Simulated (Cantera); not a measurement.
Reactions in the system Cl-H-Mg-N

Cantera with NASA thermochemical tables; ideal gases at 1 bar, condensed phases pure. Values are per mole of reaction as written; species without (g) are pure solids or liquids, kept so even where they would boil at 1 bar.

N2(g) + MgCl2(g) + 4 H2(g) ⇌ Mg(g) + 2 NH4Cl

| T (K) | ΔH° (kJ) | ΔS° (J/K) | ΔG° (kJ) | log10 K |
|---|---|---|---|---|
| 375 | -89.3 | -652.2 | 155.2 | -21.62 |
| 450 | -87.4 | -647.6 | 204.0 | -23.68 |
| 525 | -79.7 | -630.7 | 251.4 | -25.01 |
| 600 | -79.1 | -629.6 | 298.7 | -26.00 |
| 675 | -77.3 | -626.8 | 345.8 | -26.76 |
